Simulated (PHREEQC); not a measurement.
Synthetic water in mmol/kgw, 55 °C, pH 6.21: Na 271; K 46.2; Ca 15.5; Mg 54.3; Cl 283; S(6) 84.7; Alkalinity (meq/kgw) 0.00101; Sr 0.341.

Cl is adjusted to close the charge balance.
Valence states are taken as typed.

All values are PHREEQC results (Pitzer model, pitzer.dat), not measurements.

| Property | Value |
|---|---|
| ionic strength | 0.612 mol/kgw |
| activity of water | 0.989 |
| specific conductance | 63700 µS/cm |
| density | 1.007 g/cm³ |
| osmotic coefficient | 0.839 |

```json
[
 {"species": "Cl-", "molality": "0.288", "activity": "0.182", "log γ": "-0.199"},
 {"species": "Na+", "molality": "0.271", "activity": "0.182", "log γ": "-0.172"},
 {"species": "SO4-2", "molality": "0.0847", "activity": "0.00822", "log γ": "-1.013"},
 {"species": "Mg+2", "molality": "0.0543", "activity": "0.00945", "log γ": "-0.759"},
 {"species": "K+", "molality": "0.0462", "activity": "0.0295", "log γ": "-0.196"},
 {"species": "Ca+2", "molality": "0.0155", "activity": "0.00226", "log γ": "-0.837"},
 {"species": "Sr+2", "molality": "0.000341", "activity": "5.26e-5", "log γ": "-0.812"},
 {"species": "HCO3-", "molality": "3.20e-6", "activity": "1.91e-6", "log γ": "-0.224"},
 {"species": "CO2", "molality": "2.06e-6", "activity": "2.24e-6", "log γ": "0.037"},
 {"species": "HSO4-", "molality": "1.84e-6", "activity": "1.16e-6", "log γ": "-0.201"},
 {"species": "H+", "molality": "9.23e-7", "activity": "6.17e-7", "log γ": "-0.175"},
 {"species": "MgOH+", "molality": "3.44e-7", "activity": "2.54e-7", "log γ": "-0.131"},
 {"species": "OH-", "molality": "2.23e-7", "activity": "1.17e-7", "log γ": "-0.278"}
]
```

Precipitation was switched off in this run. Examples of supersaturated solids here: Celestite. Others may be too. Species that the database lacks are ignored. At this temperature some constants are extrapolated from 25 °C, and those without enthalpy data are left unchanged.
